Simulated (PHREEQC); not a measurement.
Part of a PHREEQC output (ion-association model, wateq4f.dat) (species under 1e-09 mol/kgw left out):

```
Initial solution 1.

-----------------------------Solution composition------------------------------

	Elements           Molality       Moles

	Ag                3.100e-03   3.100e-03
	Mg                2.300e-02   2.300e-02
	N(5)              4.910e-02   4.910e-02

----------------------------Description of solution----------------------------

                                       pH  =   6.648      Charge balance
                                       pe  =   4.000
                        Activity of water  =   0.999
                 Ionic strength (mol/kgw)  =   7.205e-02
                       Mass of water (kg)  =   1.000e+00
                 Total alkalinity (eq/kg)  =  -3.926e-18
                       Temperature (°C)  =  25.00
                  Electrical balance (eq)  =  -1.737e-15
 Percent error, 100*(Cat-|An|)/(Cat+|An|)  =  -0.00
                               Iterations  =   4
                                  Total H  = 1.110124e+02
                                  Total O  = 5.565352e+01

----------------------------Distribution of species----------------------------

                                               Log       Log       Log    mole V
   Species          Molality    Activity  Molality  Activity     Gamma  cm³/mol

   H+              2.679e-07   2.247e-07    -6.572    -6.648    -0.076      0.00
   OH-             5.662e-08   4.450e-08    -7.247    -7.352    -0.105     (0)
   H2O             5.551e+01   9.987e-01     1.744    -0.001     0.000     18.07
Ag            3.100e-03
   Ag+             3.053e-03   2.442e-03    -2.515    -2.612    -0.097     (0)
   AgNO3           4.710e-05   4.789e-05    -4.327    -4.320     0.007     (0)
   AgOH            1.068e-08   1.086e-08    -7.972    -7.964     0.007     (0)
Mg            2.300e-02
   Mg+2            2.300e-02   1.017e-02    -1.638    -1.993    -0.354     (0)
   MgOH+           2.006e-07   1.641e-07    -6.698    -6.785    -0.087     (0)
N(5)          4.910e-02
   NO3-            4.905e-02   3.823e-02    -1.309    -1.418    -0.108     (0)
   AgNO3           4.710e-05   4.789e-05    -4.327    -4.320     0.007     (0)

------------------------------Saturation indices-------------------------------

  Phase               SI** log IAP   log K(298 K,   1 atm)

  Ag2O             -4.51      8.07   12.58  Ag2O
  AgMetal           6.90     -6.61  -13.51  Ag
  Brucite          -5.54     11.30   16.84  Mg(OH)2
  H2(g)           -21.30    -24.45   -3.15  H2
  H2O(g)           -1.51     -0.00    1.51  H2O
  O2(g)           -40.60    -43.49   -2.89  O2

**For a gas, SI = log10(fugacity). Fugacity = pressure * phi / 1 atm.
  For ideal gases, phi = 1.
```

Problem. What share of the Ag does its main species hold, and what mean charge does dissolved Ag carry?

Solution. Ag+ holds 98 % of the Ag; over all its species the charge per Ag is 0.98.

This is a speciation only: nothing precipitates in the calculation. Rows of some solids may be left out of the saturation table. The pe isn't typed and stays at its default of 4, so the indices of metals, sulfur and redox gases mean little.
